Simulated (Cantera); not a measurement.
Cantera with NASA thermochemical tables; ideal gases at 1 bar, condensed phases pure. Values are per mole of reaction as written; species without (g) are pure solids or liquids, kept so even where they would boil at 1 bar.

4 Ca(g) + 2 NO₂(g) → 4 CaO + N₂(g), with ΔH° = -3319.9 kJ and ΔS° = -755.0 J/K at 300 K.

**Question.** How far is the shortcut ΔG° ≈ ΔH°(300 K) − T·ΔS°(300 K) from the full temperature-dependent value at 750, 850, 950, 1050, 1150, 1250 K?

**Answer.** 
```tsv
T (K)	shortcut (kJ)	full (kJ)	difference (kJ)	difference in log10 K
750	-2753.6	-2765.6	12.0	-0.83
850	-2678.1	-2695.2	17.1	-1.05
950	-2602.6	-2625.6	23.0	-1.26
1050	-2527.1	-2556.5	29.4	-1.47
1150	-2451.6	-2488.1	36.5	-1.66
1250	-2376.1	-2420.1	44.0	-1.84
```
The shortcut ignores the heat-capacity change of the reaction.
